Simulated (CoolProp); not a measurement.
R1234ze(Z) at 423.23 K and 1.58 MPa is throttled through a valve to 0.529 MPa with no heat exchange. Each further row changes one setting.

Values from CoolProp's reference Helmholtz-energy equation of state, Akasaka 2019.

| case | temperature change (K) | final density (kg/m³) |
|---|---|---|
| as stated | -14.0 | 19.0 |
| outlet pressure 0.159 MPa | -19.0 | 5.51 |
| outlet pressure 0.688 MPa | -11.9 | 25.1 |
